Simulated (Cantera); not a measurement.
An isothermal, constant-pressure homogeneous reactor starts with C2H6 : O2 : N2 = 0.029 : 0.013 : 1 (molar parts), at 1498 K and 3750 Torr. Integrator tolerance rtol = 1e-08.

Model: GRI-Mech 3.0 (53 species, 325 reactions), integrated in Cantera. GRI-Mech 3.0 stops at C3 and has no aromatics, soot or wall deposition, so with more carbon than oxygen in the feed, carbon stays in small species such as C2H2 where larger ones or solid carbon would form.

**Question.** What does this change do: 0.0081 parts H2O added?

**Answer.** 
```tsv
quantity	before	after
x(C2H6) at 100 s	2.03e-6 (gas-phase equilibrium 4.70e-7)	1.90e-6 (gas-phase equilibrium 3.60e-7)
x(O2) at 100 s	<1e-12 (gas-phase equilibrium <1e-12)	<1e-12 (gas-phase equilibrium <1e-12)
x(HCO) at 100 s	3.41e-10 (gas-phase equilibrium 3.59e-10)	4.62e-10 (gas-phase equilibrium 5.02e-10)
x(OH) at 100 s	1.79e-10 (gas-phase equilibrium <1e-12)	7.47e-10 (gas-phase equilibrium <1e-12)
x(CO) at 100 s	0.0233 (gas-phase equilibrium 0.0234)	0.0293 (gas-phase equilibrium 0.0303)
x(NO) at 100 s	<1e-12 (gas-phase equilibrium <1e-12)	2.00e-12 (gas-phase equilibrium <1e-12)
x(CH4) at 100 s	0.00574 (gas-phase equilibrium 0.00288)	0.00598 (gas-phase equilibrium 0.00273)
```
